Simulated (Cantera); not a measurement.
Predominance diagram of Ti at 1627 °C against the partial pressures of O2 and N2 (log10, bar). Cantera with NASA thermochemical tables; ideal gases at 1 bar, condensed phases pure. Candidates: Ti(β), TiN(s), TiO(s), TiO2(rutile), Ti2O3(s), Ti3O5(s), Ti4O7(s). Only these pure phases compete in this equilibrium. TiN, TiO: taken at fixed stoichiometry. Not in the tables: Magnéli phases beyond Ti4O7, Ti2N.

```
log p(N2) \ log p(O2)
        columns: -17, -15.8, -14.6, -13.4, -12.1, -10.9, -9.7, -8.5, -7.3, -6.1, -4.9, -3.6, -2.4, -1.2, 0
      0  A A A A B B C D D D D D D D D
   -0.8  A A A A B B C D D D D D D D D
   -1.5  A A A E B B C D D D D D D D D
   -2.3  A A A E B B C D D D D D D D D
   -3.1  A A E E B B C D D D D D D D D
   -3.8  A A E E B B C D D D D D D D D
   -4.6  A F E E B B C D D D D D D D D
   -5.4  A F E E B B C D D D D D D D D
   -6.2  F F E E B B C D D D D D D D D
   -6.9  F F E E B B C D D D D D D D D
   -7.7  F F E E B B C D D D D D D D D
   -8.5  F F E E B B C D D D D D D D D
   -9.2  F F E E B B C D D D D D D D D
    -10  F F E E B B C D D D D D D D D
```

A: TiN(s); B: Ti3O5(s); C: Ti4O7(s); D: TiO2(rutile); E: Ti2O3(s); F: TiO(s).
